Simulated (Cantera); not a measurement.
# Stirred combustor or abatement burner

A perfectly stirred reactor is fed with 4.29 % C2H4, 20.1 % O2, 75.6 % N2, at 9.60 bar; it is adiabatic with a 725 K inlet, and is followed from long to short residence time, starting on the burning branch (τ in s: 0.45, 0.21, 0.097, 0.045, 0.021, 0.0095, 0.0044, 0.002, 0.00094, 0.00043, 0.0002, 9.3e-05, 4.3e-05).

Computed with Cantera and GRI-Mech 3.0 (53 species, 325 reactions). GRI-Mech 3.0 was tuned for natural gas; its chemistry of ethylene as a main component is partial and can be far from experiment.

```tsv
τ (s)	T (K)	x C2H4	x O2	x CH2CO	x CH4	x H2O2	x H2O
0.45	2207	6.44e-8	0.0693	1.98e-8	1.44e-9	2.39e-7	0.0846
0.21	2209	1.36e-7	0.0697	4.20e-8	3.04e-9	2.42e-7	0.0846
0.097	2212	2.88e-7	0.0704	8.98e-8	6.44e-9	2.45e-7	0.0846
0.045	2214	6.06e-7	0.0710	1.91e-7	1.35e-8	2.49e-7	0.0846
0.021	2215	1.26e-6	0.0715	4.04e-7	2.79e-8	2.53e-7	0.0845
0.0095	2215	2.65e-6	0.0719	8.80e-7	5.78e-8	2.59e-7	0.0844
0.0044	2213	5.28e-6	0.0722	1.86e-6	1.12e-7	2.70e-7	0.0843
0.0020	2207	1.02e-5	0.0724	3.95e-6	2.07e-7	2.92e-7	0.0840
0.00094	2197	1.80e-5	0.0728	7.94e-6	3.47e-7	3.33e-7	0.0836
0.00043	2180	3.10e-5	0.0733	1.60e-5	5.69e-7	4.04e-7	0.0830
0.00020	2155	5.16e-5	0.0743	3.08e-5	9.37e-7	5.12e-7	0.0822
9.3e-5	2118	8.65e-5	0.0758	5.80e-5	1.68e-6	6.67e-7	0.0810
4.3e-5	2063	0.000151	0.0783	0.000108	3.53e-6	8.89e-7	0.0796
```
x: mole fraction; the columns are a selection and need not sum to one.
